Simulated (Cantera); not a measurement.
Standard-state values (1 bar) from the NASA 1993 polynomials, evaluated with Cantera. Values are per mole of reaction as written; species without (g) are pure solids or liquids, kept so even where they would boil at 1 bar.

Between 300 and 1225 K, where is each reaction favourable under standard conditions?
- 5 N(g) + Cr2O3 → 3 NO(g) + 2 CrN
- NO2(g) + Cr → CrN + 2 O(g)


- 5 N(g) + Cr2O3 → 3 NO(g) + 2 CrN: ΔG° is -1147 kJ at 300 K and -994 kJ at 1225 K; it stays negative (K > 1). ΔH° is -1214 kJ and ΔS° -179 J/K at 1225 K.
- NO2(g) + Cr → CrN + 2 O(g): ΔG° is 318 kJ at 300 K and 212 kJ at 1225 K; it stays positive (K < 1). ΔH° is 362 kJ and ΔS° 122 J/K at 1225 K.
